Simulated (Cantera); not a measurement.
Standard-state values (1 bar) from the NASA 1993 polynomials, evaluated with Cantera. Values are per mole of reaction as written; species without (g) are pure solids or liquids, kept so even where they would boil at 1 bar.

Question: Between 300 and 1100 K, where is each reaction favourable under standard conditions?
- 2 FeCl3(g) + 9 C2H2(g) = 12 C + 6 CH3Cl(g) + 2 Fe
- 3 CH3(g) + 3 FeCl3 = CHCl3(g) + 2 CH4(g) + 3 FeCl2

Answer: 
- 2 FeCl3(g) + 9 C2H2(g) = 12 C + 6 CH3Cl(g) + 2 Fe: ΔG° is -1749 kJ at 300 K and -919 kJ at 1100 K; it stays negative (K > 1). ΔH° is -2061 kJ and ΔS° -1038 J/K at 1100 K.
- 3 CH3(g) + 3 FeCl3 = CHCl3(g) + 2 CH4(g) + 3 FeCl2: ΔG° is -524 kJ at 300 K and -396 kJ at 1100 K; it stays negative (K > 1). ΔH° is -575 kJ and ΔS° -163 J/K at 1100 K.
